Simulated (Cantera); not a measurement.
A Cantera script and what it prints.

```python
import numpy as np
import cantera as ct

gas_names = """
    O CO2 K O2 O3 CO
""".split()
cond_names = """
    K2CO3(s) K2CO3(L) K(cr) K(L) C(gr)
""".split()


# ... load() reads the species with a 1 bar reference pressure and builds the phases ...
species = {s.name: s for s in load("nasa_gas.yaml", gas_names) + load("nasa_condensed.yaml", cond_names)}
# Each term lists the table entries of one substance; the one whose range holds T is used.
reactions = {
    'K2CO3 = O(g) + 2 K + CO2(g)':
        [(-1, ['K2CO3(s)', 'K2CO3(L)']), (1, ['O']), (2, ['K(cr)', 'K(L)']), (1, ['CO2'])],
    '2 K2CO3 = 4 K(g) + 3 O2(g) + 2 C':
        [(-2, ['K2CO3(s)', 'K2CO3(L)']), (4, ['K']), (3, ['O2']), (2, ['C(gr)'])],
    '3 K2CO3 = 2 O3(g) + 6 K(g) + 3 CO(g)':
        [(-3, ['K2CO3(s)', 'K2CO3(L)']), (2, ['O3']), (6, ['K']), (3, ['CO'])],
}


def pick(names, T):
    return next(species[n] for n in names if species[n].thermo.min_temp <= T <= species[n].thermo.max_temp)


results = []
for label, terms in reactions.items():
    print(label)
    print("     T/K   dH/kJ  dS/(J/K)   dG/kJ   log10 K")
    for T in [300, 1150, 1175, 1200, 1225, 1250, 1275, 1300, 1325, 1350]:
        used = [(nu, pick(names, T)) for nu, names in terms]
        dH = sum(nu * s.thermo.h(T) for nu, s in used) / 1e6
        dS = sum(nu * s.thermo.s(T) for nu, s in used) / 1e3
        dG = dH - T * dS / 1e3
        logK = -dG * 1e6 / (ct.gas_constant * T * np.log(10))
        results.append((label, T, dH, dS, dG, logK, [s.name for _, s in used]))
        print(f"{T:8g} {dH:8.1f} {dS:8.1f} {dG:8.1f} {logK:8.2f}")
```

It prints:

```
K2CO3 = O(g) + 2 K + CO2(g)
     T/K   dH/kJ  dS/(J/K)   dG/kJ   log10 K
     300   1005.9    348.7    901.3  -156.92
    1150    984.6    331.8    603.0   -27.39
    1175    955.4    307.0    594.7   -26.44
    1200    953.7    305.6    587.1   -25.55
    1225    952.1    304.2    579.4   -24.71
    1250    950.5    302.9    571.9   -23.90
    1275    948.9    301.6    564.3   -23.12
    1300    947.3    300.4    556.8   -22.37
    1325    945.7    299.2    549.3   -21.65
    1350    944.2    298.1    541.8   -20.96
2 K2CO3 = 4 K(g) + 3 O2(g) + 2 C
     T/K   dH/kJ  dS/(J/K)   dG/kJ   log10 K
     300   2656.3    956.9   2369.2  -412.51
    1150   2565.9    832.4   1608.6   -73.06
    1175   2506.3    781.6   1587.9   -70.59
    1200   2501.7    777.8   1568.4   -68.27
    1225   2497.2    774.0   1549.0   -66.05
    1250   2492.6    770.3   1529.7   -63.92
    1275   2488.1    766.7   1510.5   -61.88
    1300   2483.5    763.2   1491.4   -59.92
    1325   2479.0    759.7   1472.3   -58.04
    1350   2474.5    756.4   1453.4   -56.23
3 K2CO3 = 2 O3(g) + 6 K(g) + 3 CO(g)
     T/K   dH/kJ  dS/(J/K)   dG/kJ   log10 K
     300   3936.5   1566.1   3466.6  -603.59
    1150   3796.9   1376.3   2214.1  -100.57
    1175   3707.2   1299.8   2179.9   -96.90
    1200   3699.9   1293.7   2147.5   -93.47
    1225   3692.7   1287.8   2115.2   -90.19
    1250   3685.5   1282.0   2083.1   -87.04
    1275   3678.3   1276.3   2051.1   -84.03
    1300   3671.2   1270.7   2019.2   -81.13
    1325   3664.0   1265.3   1987.5   -78.35
    1350   3656.9   1259.9   1956.0   -75.68
```

Cantera with NASA thermochemical tables; ideal gases at 1 bar, condensed phases pure. Condensed species are held in their standard states even where they would react or evaporate.
